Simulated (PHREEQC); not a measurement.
Dissolve 75 mmol/kgw ZnCl2, 0.039 mmol/kgw NaOH and 0.25 mmol/kgw FeSO4 at 25 °C. Closed to the air; pH follows from the charge balance.

Model: ion-association model, wateq4f.dat, run in PHREEQC.

**Question.** Give the saturation index SI = log(IAP/K) of Zn5(OH)8Cl2 (Zn5(OH)8Cl2), Zn4(OH)6SO4 (Zn4(OH)6SO4), Zincite(c) (ZnO), Zn(OH)2-e (Zn(OH)2), before anything precipitates. Which could form?

**Answer.** Zn5(OH)8Cl2 -3.84; Zn4(OH)6SO4 -5.84; Zincite(c) -1.55; Zn(OH)2-e -1.92. All of them are undersaturated. (pH 5.63.)
